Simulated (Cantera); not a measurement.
Mixture: 9.51 % CH3OH, 19.0 % O2, 71.5 % N2, equivalence ratio 0.75, at 9.87 atm, adiabatic and at constant volume. Ignition delay is the time to a rise of 400 K.

Computed with Cantera and GRI-Mech 3.0 (53 species, 325 reactions). GRI-Mech 3.0 was tuned for natural gas; its chemistry of methanol as a main component is partial and can be far from experiment.

At T0 = 1475 K, what is the delay, and which 5 reactions control it most (d ln τ / d ln k, from doubling and halving each rate constant)?

The delay is 39.6 µs.
```csv
reaction,d ln τ / d ln k,faster rate
2 OH (+M) <=> H2O2 (+M),-0.26,shortens it
CH2O + HO2 <=> H2O2 + HCO,-0.22,shortens it
CH3 + OH (+M) <=> CH3OH (+M),-0.19,shortens it
CH2(S) + H2O (+M) <=> CH3OH (+M),-0.17,shortens it
H + O2 <=> O + OH,-0.13,shortens it
```
